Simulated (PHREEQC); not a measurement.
PHREEQC input (ion-association model, phreeqc.dat):

```
SOLUTION 1
  temp 25
  units mol/kgw
  pH 7 charge
  Cl 0.094
  Fe(2) 0.047
END
```

Output (species under 1e-08 mol/kgw left out):

```
Initial solution 1.

-----------------------------Solution composition------------------------------

	Elements           Molality       Moles

	Cl                9.400e-02   9.400e-02
	Fe(2)             4.700e-02   4.700e-02

----------------------------Description of solution----------------------------

                                       pH  =   5.628      Charge balance
                                       pe  =   4.000
    Specific Conductance (µS/cm,  25°C)  = 8930
                        Density (g/cm³)  =   1.00225
                               Volume (L)  =   1.00370
                        Activity of water  =   0.998
                 Ionic strength (mol/kgw)  =   1.369e-01
                       Mass of water (kg)  =   1.000e+00
                 Total alkalinity (eq/kg)  =   4.910e-12
                       Temperature (°C)  =  25.00
                  Electrical balance (eq)  =   5.190e-10
 Percent error, 100*(Cat-|An|)/(Cat+|An|)  =   0.00
                               Iterations  =   5
                                  Total H  = 1.110124e+02
                                  Total O  = 5.550622e+01

----------------------------Distribution of species----------------------------

                                               Log       Log       Log    mole V
   Species          Molality    Activity  Molality  Activity     Gamma  cm³/mol

   H+              2.896e-06   2.354e-06    -5.538    -5.628    -0.090      0.00
   H2O             5.551e+01   9.976e-01     1.744    -0.001     0.000     18.07
Cl            9.400e-02
   Cl-             9.197e-02   6.839e-02    -1.036    -1.165    -0.129     18.39
   FeCl+           2.033e-03   1.554e-03    -2.692    -2.809    -0.117     (0)
Fe(2)         4.700e-02
   Fe+2            4.496e-02   1.646e-02    -1.347    -1.784    -0.437    -21.37
   FeCl+           2.033e-03   1.554e-03    -2.692    -2.809    -0.117     (0)
   FeOH+           2.890e-06   2.206e-06    -5.539    -5.656    -0.117     (0)

------------------------------Saturation indices-------------------------------

  Phase               SI** log IAP   log K(298 K,   1 atm)

  H2(g)           -19.31    -22.41   -3.10  H2
  H2O(g)           -1.50     -0.00    1.50  H2O
  O2(g)           -44.68    -47.57   -2.89  O2

**For a gas, SI = log10(fugacity). Fugacity = pressure * phi / 1 atm.
  For ideal gases, phi = 1.
```

Precipitation was switched off in this run. Rows of some solids may be left out of the saturation table. The pe isn't typed and stays at its default of 4, so the indices of metals, sulfur and redox gases mean little.
